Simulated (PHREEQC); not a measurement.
A solution holds 0.65 mol Cu(NO3)2, 0.0054 mol H2SO4 and 0.0019 mol H3BO3 per kg of water, at 25 °C. Closed to the air; pH follows from the charge balance.

The numbers come from PHREEQC with the ion-association model, wateq4f.dat.

Problem. Give the saturation index SI = log(IAP/K) of Chalcanthite (CuSO4:5H2O), Cu(OH)2 (Cu(OH)2), Cu2(OH)3NO3 (Cu2(OH)3NO3), Tenorite (CuO), before anything precipitates. Which could form?

Solution. Chalcanthite -2.04; Cu(OH)2 -5.38; Cu2(OH)3NO3 -5.02; Tenorite -4.35. All of them are undersaturated. (pH 2.12.)

Ionic strength above about 0.7 mol/kgw puts this run outside the model's range.
